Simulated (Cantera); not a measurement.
What does this Cantera script print?

```python
import numpy as np
import cantera as ct

gas_names = """
    CO2 O3 O2
""".split()
cond_names = """
    Ti(a) Ti(b) Ti(L) TiC(s) TiC(L) TiO(a) TiO(b) TiO(L) TiO2(ru) TiO2(L) Ti3O5(a) Ti3O5(b) Ti3O5(L)
""".split()


# ... load() reads the species with a 1 bar reference pressure and builds the phases ...
species = {s.name: s for s in load("nasa_gas.yaml", gas_names) + load("nasa_condensed.yaml", cond_names)}
# Each term lists the table entries of one substance; the one whose range holds T is used.
reactions = {
    '3 Ti + 3 CO2(g) = 2 O3(g) + 3 TiC':
        [(-3, ['Ti(a)', 'Ti(b)', 'Ti(L)']), (-3, ['CO2']), (2, ['O3']), (3, ['TiC(s)', 'TiC(L)'])],
    'O2(g) + 2 TiO = 2 TiO2':
        [(-1, ['O2']), (-2, ['TiO(a)', 'TiO(b)', 'TiO(L)']), (2, ['TiO2(ru)', 'TiO2(L)'])],
    'Ti3O5 = TiO + 2 TiO2':
        [(-1, ['Ti3O5(a)', 'Ti3O5(b)', 'Ti3O5(L)']), (1, ['TiO(a)', 'TiO(b)', 'TiO(L)']), (2, ['TiO2(ru)', 'TiO2(L)'])],
}


def pick(names, T):
    return next(species[n] for n in names if species[n].thermo.min_temp <= T <= species[n].thermo.max_temp)


results = []
for label, terms in reactions.items():
    print(label)
    print("     T/K   dH/kJ  dS/(J/K)   dG/kJ   log10 K")
    for T in [300, 1600, 1650, 1700, 1750, 1800, 1850, 1900, 1950]:
        used = [(nu, pick(names, T)) for nu, names in terms]
        dH = sum(nu * s.thermo.h(T) for nu, s in used) / 1e6
        dS = sum(nu * s.thermo.s(T) for nu, s in used) / 1e3
        dG = dH - T * dS / 1e3
        logK = -dG * 1e6 / (ct.gas_constant * T * np.log(10))
        results.append((label, T, dH, dS, dG, logK, [s.name for _, s in used]))
        print(f"{T:8g} {dH:8.1f} {dS:8.1f} {dG:8.1f} {logK:8.2f}")
```

Output:

```
3 Ti + 3 CO2(g) = 2 O3(g) + 3 TiC
     T/K   dH/kJ  dS/(J/K)   dG/kJ   log10 K
     300    911.8   -182.9    966.7  -168.31
    1600    910.6   -179.4   1197.7   -39.10
    1650    911.0   -179.2   1206.6   -38.20
    1700    911.4   -179.0   1215.6   -37.35
    1750    911.7   -178.7   1224.5   -36.55
    1800    912.1   -178.5   1233.5   -35.79
    1850    912.5   -178.3   1242.4   -35.08
    1900    912.9   -178.1   1251.3   -34.40
    1950    869.4   -200.5   1260.3   -33.76
O2(g) + 2 TiO = 2 TiO2
     T/K   dH/kJ  dS/(J/K)   dG/kJ   log10 K
     300   -804.2   -174.1   -752.0   130.92
    1600   -817.5   -181.3   -527.4    17.22
    1650   -818.6   -182.0   -518.3    16.41
    1700   -819.8   -182.7   -509.2    15.64
    1750   -821.1   -183.5   -500.0    14.92
    1800   -822.4   -184.2   -490.8    14.24
    1850   -823.9   -185.0   -481.6    13.60
    1900   -825.4   -185.8   -472.3    12.98
    1950   -827.0   -186.7   -463.0    12.40
Ti3O5 = TiO + 2 TiO2
     T/K   dH/kJ  dS/(J/K)   dG/kJ   log10 K
     300     27.0      6.0     25.2    -4.39
    1600     12.8    -26.5     55.3    -1.81
    1650     12.1    -27.0     56.6    -1.79
    1700     11.3    -27.5     58.0    -1.78
    1750     10.5    -28.0     59.4    -1.77
    1800      9.5    -28.5     60.8    -1.76
    1850      8.5    -29.0     62.2    -1.76
    1900      7.5    -29.6     63.7    -1.75
    1950      6.4    -30.2     65.2    -1.75
```

Standard-state values (1 bar) from the NASA 1993 polynomials, evaluated with Cantera. TiC, TiO: taken at fixed stoichiometry. Condensed species are held in their standard states even where they would react or evaporate.
